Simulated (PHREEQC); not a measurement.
0.22 g of hydrous ferric oxide (600 m²/g; 0.2 weak and 0.005 strong sites per Fe, Dzombak-Morel constants, diffuse double layer) in 1 kg of water with 0.005 mol/kgw of an inert sodium salt and 2.5e-06 mol/kgw NaH2PO4 and 1.4e-05 mol/kgw NaAsO2, at 25 °C; the pH is set by adding NaOH or the inert anion's acid. The system is closed to oxygen. The system is closed to CO2. No solid was allowed to form.

Computed with PHREEQC (ion-association model, wateq4f.dat).

Problem. Predict P sorbed (%), As sorbed (%), surface charge σ (C/m²) at pH = 3, 11.

Solution. 
| pH | P sorbed (%) | As sorbed (%) | surface charge σ (C/m²) |
|---|---|---|---|
| 3 | 100.0 | 95.5 | 0.295 |
| 11 | 0.1 | 52.7 | -0.081 |

H3PO4, which wateq4f.dat lacks, is added to it with the constant of phreeqc.dat. The oxide is taken as insoluble; below pH 4 it would dissolve.
